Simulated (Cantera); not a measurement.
Cantera run, input and output.

```python
import numpy as np
import cantera as ct

gas = ct.Solution("gri30.yaml")
gas.TPX = 448, 320000, {'C2H4': 1, 'O2': 2.14, 'N2': 8.06}
flame = ct.FreeFlame(gas, width=0.018)
flame.set_refine_criteria(ratio=3, slope=0.08, curve=0.16)
flame.transport_model = "mixture-averaged"
flame.solve(loglevel=0, auto=True)
z, T = flame.grid, flame.T
thick = (T[-1] - T[0]) / np.gradient(T, z).max()
show = ['C2H4', 'O2', 'H2O', 'NO', 'H2O2', 'C2H']
print(f"laminar burning velocity  {flame.velocity[0] * 100:.3f} cm/s")
print(f"burnt temperature         {T[-1]:.1f} K")
print(f"thermal thickness         {thick * 1e3:.4f} mm")
print(f"grid points               {len(z)}")
z0 = z[flame.heat_release_rate.argmax()]
print(f"{'z/mm':>9s}{'T/K':>9s}{'u/(m/s)':>9s}" + "".join(f"{s:>11s}" for s in show))
rows = []
for k in (-3, -2, -1.5, -1, -0.5, -0.25, 0, 0.25, 0.5, 1, 2, 4, 8):
    zz = z0 + k * thick
    rows.append([k * thick, np.interp(zz, z, T), np.interp(zz, z, flame.velocity),
                 *(np.interp(zz, z, flame.X[gas.species_index(s)]) for s in show)])
    print(f"{rows[-1][0] * 1e3:9.3f}{rows[-1][1]:9.1f}{rows[-1][2]:9.3f}" + "".join(f"{x:11.3e}" for x in rows[-1][3:]))
```

Result:

```
laminar burning velocity  126.445 cm/s
burnt temperature         2352.4 K
thermal thickness         0.0809 mm
grid points               155
     z/mm      T/K  u/(m/s)       C2H4         O2        H2O         NO       H2O2        C2H
   -0.243    448.0    1.265  8.922e-02  1.909e-01  6.074e-06  2.739e-11  3.435e-08  1.949e-26
   -0.162    448.6    1.269  8.908e-02  1.906e-01  7.398e-05  4.272e-10  5.279e-07  3.792e-23
   -0.121    451.2    1.279  8.883e-02  1.899e-01  3.678e-04  2.516e-09  3.042e-06  3.132e-21
   -0.081    473.1    1.350  8.788e-02  1.874e-01  2.474e-03  2.421e-08  2.433e-05  2.778e-18
   -0.040    757.8    2.209  7.632e-02  1.628e-01  2.426e-02  8.752e-07  2.132e-04  1.605e-11
   -0.020   1185.8    3.532  5.235e-02  1.226e-01  5.406e-02  3.940e-06  2.527e-04  4.185e-08
    0.000   1621.7    4.942  2.240e-02  7.575e-02  8.534e-02  1.021e-05  3.301e-05  2.439e-06
    0.020   1918.0    5.930  5.100e-03  4.112e-02  1.066e-01  2.206e-05  2.082e-06  1.353e-05
    0.040   2083.2    6.468  6.161e-04  2.075e-02  1.177e-01  3.985e-05  6.817e-07  1.623e-05
    0.081   2190.2    6.781  3.162e-06  5.656e-03  1.231e-01  7.546e-05  2.099e-07  2.461e-06
    0.162   2231.8    6.872  5.621e-10  1.485e-03  1.213e-01  1.060e-04  1.251e-07  1.838e-08
    0.323   2266.7    6.957  3.870e-13  7.993e-04  1.216e-01  1.195e-04  8.789e-08  1.535e-11
    0.647   2300.5    7.046  7.998e-17  4.183e-04  1.238e-01  1.260e-04  5.566e-08  2.778e-15
```

Cantera simulation using GRI-Mech 3.0 (53 species, 325 reactions); the numbers are that mechanism's predictions, not measurements. GRI-Mech 3.0 was tuned for natural gas; its chemistry of ethylene as a main component is partial and can be far from experiment. Burning velocities carry a grid error of a few per cent, more on coarse grids.
